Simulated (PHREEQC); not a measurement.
Solution (25 °C): 0.01 mol/kgw KOH, 0.0063 mol/kgw CO2 and 0.015 mol/kgw K3PO4. Closed to the air; pH follows from the charge balance.

Equilibrium calculation in PHREEQC: ion-association model, phreeqc.dat.

Each row changes one thing in this solution. Precipitation was switched off in this run.

| case | pH | ionic strength (mol/kgw) | HPO4-2 (mol/kgw) | PO4-3 (mol/kgw) | CO3-2 (mol/kgw) | KHPO4- (mol/kgw) |
|---|---|---|---|---|---|---|
| as made | 11.67 | 0.0884 | 0.00822 | 0.00645 | 0.00616 | 0.000333 |
| CO2 from 0.0063 to 0.00063 mol/kgw | 12.03 | 0.0893 | 0.00522 | 0.00957 | 0.000624 | 0.000211 |
| KOH replaced by K2HPO4 at the same molality | 10.80 | 0.0983 | 0.0216 | 0.00245 | 0.00541 | 0.000987 |
| KOH replaced by KHSO4 at the same molality | 7.95 | 0.0751 | 0.0132 | 1.83e-6 | ? | ? |
| 0.0047 mol/kgw HF added | 11.43 | 0.0841 | ? | 0.00446 | 0.00605 | 0.000416 |

### Question
Some entries are withheld; supply them.

### Answer

- KOH replaced by KHSO4 at the same molality, CO3-2 (mol/kgw): 4.87e-5
- KOH replaced by KHSO4 at the same molality, KHPO4- (mol/kgw): 0.000550
- 0.0047 mol/kgw HF added, HPO4-2 (mol/kgw): 0.0101

Complexes and solids missing from the database can't appear.
